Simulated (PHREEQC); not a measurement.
PHREEQC input (ion-association model, phreeqc.dat):

```
SOLUTION 1
  temp 37
  units mol/kgw
  pH 7 charge
  N(5) 0.34
  Cu(2) 0.17
  S(6) 6.2e-05
END
```

Output (species under 1e-10 mol/kgw left out):

```
Initial solution 1.

-----------------------------Solution composition------------------------------

	Elements           Molality       Moles

	Cu(2)             1.700e-01   1.700e-01
	N(5)              3.400e-01   3.400e-01
	S(6)              6.200e-05   6.200e-05

----------------------------Description of solution----------------------------

                                       pH  =   3.820      Charge balance
                                       pe  =   4.000
    Specific Conductance (µS/cm,  37°C)  = 33989
                        Density (g/cm³)  =   1.01867
                               Volume (L)  =   1.01298
                        Activity of water  =   0.991
                 Ionic strength (mol/kgw)  =   5.100e-01
                       Mass of water (kg)  =   1.000e+00
                 Total alkalinity (eq/kg)  =  -1.240e-04
                       Temperature (°C)  =  37.00
                  Electrical balance (eq)  =   9.129e-10
 Percent error, 100*(Cat-|An|)/(Cat+|An|)  =   0.00
                               Iterations  =   7
                                  Total H  = 1.110127e+02
                                  Total O  = 5.652654e+01

----------------------------Distribution of species----------------------------

                                               Log       Log       Log    mole V
   Species          Molality    Activity  Molality  Activity     Gamma  cm³/mol

   H+              1.990e-04   1.512e-04    -3.701    -3.820    -0.119      0.00
   OH-             2.513e-10   1.572e-10    -9.600    -9.804    -0.204     -2.54
   H2O             5.551e+01   9.913e-01     1.744    -0.004     0.000     18.14
Cu(2)         1.700e-01
   Cu+2            1.699e-01   4.111e-02    -0.770    -1.386    -0.616    -25.48
   CuSO4           3.808e-05   4.283e-05    -4.419    -4.368     0.051     14.36
   Cu2(OH)2+2      3.541e-05   9.991e-06    -4.451    -5.000    -0.550     (0)
   CuOH+           4.188e-06   2.695e-06    -5.378    -5.569    -0.191     (0)
   Cu(OH)2         3.282e-08   3.691e-08    -7.484    -7.433     0.051     (0)
N(5)          3.400e-01
   NO3-            3.400e-01   2.059e-01    -0.469    -0.686    -0.218     31.13
S(6)          6.200e-05
   CuSO4           3.808e-05   4.283e-05    -4.419    -4.368     0.051     14.36
   SO4-2           2.379e-05   4.711e-06    -4.624    -5.327    -0.703     18.49
   HSO4-           1.250e-07   9.110e-08    -6.903    -7.040    -0.137     41.56

------------------------------Saturation indices-------------------------------

  Phase               SI** log IAP   log K(310 K,   1 atm)

  H2(g)           -15.72    -18.84   -3.12  H2
  H2O(g)           -1.21     -0.00    1.21  H2O
  O2(g)           -48.01    -50.98   -2.97  O2

**For a gas, SI = log10(fugacity). Fugacity = pressure * phi / 1 atm.
  For ideal gases, phi = 1.
```

This is a speciation only: nothing precipitates in the calculation. Species that the database lacks are ignored. At this temperature some constants are extrapolated from 25 °C, and those without enthalpy data are left unchanged. Rows of some solids may be left out of the saturation table. The pe isn't typed and stays at its default of 4, so the indices of metals, sulfur and redox gases mean little. Solids whose constants lack an enthalpy keep their 25 °C log K in the table.
